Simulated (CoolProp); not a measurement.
The fluid at 270.9 K and 8.31 MPa is throttled through a valve to 3.95 MPa with no heat exchange. The same conditions are run with several fluids, on thermodynamics alone (safety and materials aside).

The numbers come from the reference Helmholtz-energy equation of state of each fluid (CHF3 (R23): Penoncello 2003; acetone: Lemmon 2006; 1,2-dichloroethane: Thol 2015; n-perfluorohexane: Gao 2022; vinyl chloride: Thol 2022) in CoolProp.

Problem. Rank CHF3 (R23), acetone, 1,2-dichloroethane, n-perfluorohexane, vinyl chloride by temperature change (K), highest first.

Solution. 1,2-dichloroethane (+1.9), acetone (+1.7), vinyl chloride (+1.6), n-perfluorohexane (+1.5), CHF3 (R23) (-1.3)

| fluid | final density (kg/m³) |
|---|---|
| CHF3 (R23) | 1090 |
| acetone | 816 |
| 1,2-dichloroethane | 1280 |
| n-perfluorohexane | 1760 |
| vinyl chloride | 953 |
